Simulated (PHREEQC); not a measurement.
PHREEQC input (ion-association model, phreeqc.dat):

```
SOLUTION 1
  temp 66
  units mol/kgw
  pH 7 charge
  F 0.124034
  N(-3) 0.0380114
  Si 5.7e-06
  P 0.15
END
```

Output:

```
Initial solution 1.

-----------------------------Solution composition------------------------------

	Elements           Molality       Moles

	F                 1.240e-01   1.240e-01
	N(-3)             3.801e-02   3.801e-02
	P                 1.500e-01   1.500e-01
	Si                5.700e-06   5.700e-06

----------------------------Description of solution----------------------------

                                       pH  =   1.917      Charge balance
                                       pe  =   4.000
    Specific Conductance (µS/cm,  66°C)  = 17100
                        Density (g/cm³)  =   0.98887
                               Volume (L)  =   1.02929
                        Activity of water  =   0.994
                 Ionic strength (mol/kgw)  =   5.241e-02
                       Mass of water (kg)  =   1.000e+00
                 Total alkalinity (eq/kg)  =  -2.360e-01
                       Temperature (°C)  =  66.00
                  Electrical balance (eq)  =  -8.429e-15
 Percent error, 100*(Cat-|An|)/(Cat+|An|)  =  -0.00
                               Iterations  =  12
                                  Total H  = 1.117005e+02
                                  Total O  = 5.610622e+01

----------------------------Distribution of species----------------------------

                                               Log       Log       Log    mole V
   Species          Molality    Activity  Molality  Activity     Gamma  cm³/mol

   H+              1.440e-02   1.212e-02    -1.842    -1.917    -0.075      0.00
   OH-             1.366e-11   1.086e-11   -10.865   -10.964    -0.100     -3.78
   H2O             5.551e+01   9.945e-01     1.744    -0.002     0.000     18.38
F             1.240e-01
   HF              1.165e-01   1.179e-01    -0.934    -0.928     0.005     13.67
   F-              3.694e-03   2.936e-03    -2.432    -2.532    -0.100     -1.74
   HF2-            1.890e-03   1.521e-03    -2.724    -2.818    -0.094     22.82
   SiF6-2          5.700e-06   2.454e-06    -5.244    -5.610    -0.366     43.78
H(0)          1.435e-15
   H2              7.173e-16   7.260e-16   -15.144   -15.139     0.005     28.58
N(-3)         3.801e-02
   NH4+            3.801e-02   2.976e-02    -1.420    -1.526    -0.106     18.38
   NH3             1.739e-08   1.761e-08    -7.760    -7.754     0.005     24.71
O(0)          0.000e+00
   O2              0.000e+00   0.000e+00   -50.480   -50.475     0.005     32.63
P             1.500e-01
   H3PO4           1.032e-01   1.044e-01    -0.986    -0.981     0.005     48.81
   H2PO4-          4.681e-02   3.809e-02    -1.330    -1.419    -0.090     32.31
   HPO4-2          5.548e-07   2.389e-07    -6.256    -6.622    -0.366      5.25
   PO4-3           1.359e-16   1.826e-17   -15.867   -16.738    -0.872    -26.04
Si            5.700e-06
   SiF6-2          5.700e-06   2.454e-06    -5.244    -5.610    -0.366     43.78
   H4SiO4          3.132e-12   3.170e-12   -11.504   -11.499     0.005     49.84
   H3SiO4-         1.465e-19   1.172e-19   -18.834   -18.931    -0.097     28.08
   H2SiO4-2        1.221e-29   5.355e-30   -28.913   -29.271    -0.358     (0)

------------------------------Saturation indices-------------------------------

  Phase               SI** log IAP   log K(339 K,   1 atm)

  Chalcedony       -8.36    -11.49   -3.13  SiO2
  H2(g)           -12.00    -15.14   -3.14  H2
  H2O(g)           -0.59     -0.00    0.59  H2O
  NH3(g)           -8.82     -7.75    1.06  NH3
  O2(g)           -47.39    -50.47   -3.08  O2
  Quartz           -8.04    -11.49   -3.45  SiO2
  SiO2(a)          -9.08    -11.49   -2.42  SiO2

**For a gas, SI = log10(fugacity). Fugacity = pressure * phi / 1 atm.
  For ideal gases, phi = 1.
```

This is a speciation only: nothing precipitates in the calculation. At this temperature some constants are extrapolated from 25 °C, and those without enthalpy data are left unchanged. SiF6-2 is the database's only silicon fluoride. Rows of some solids may be left out of the saturation table. The pe isn't typed and stays at its default of 4, so the indices of metals, sulfur and redox gases mean little. Solids whose constants lack an enthalpy keep their 25 °C log K in the table.
